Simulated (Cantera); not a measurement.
A freely propagating, adiabatic, planar premixed flame of C₂H₆ : O₂ : N₂ = 1 : 2.5 : 9.5 (molar parts), equivalence ratio 1.4, unburnt at 575 K and 59000 Pa; mixture-averaged transport, grid criteria slope 0.08 and curve 0.16, no radiation.

Computed with Cantera and GRI-Mech 3.0 (53 species, 325 reactions). Burning velocities carry a grid error of a few per cent, more on coarse grids.

Task: What does this change do: inlet temperature 575 to 675 K?

Result: 
```tsv
quantity	before	after
laminar burning velocity	104 cm/s	147 cm/s
thermal thickness	0.559 mm	0.505 mm
peak x(C₂H)	7.98e-6	1.09e-5
peak x(HO₂)	0.000349	0.000364
peak x(HCO)	7.33e-5	9.09e-5
```
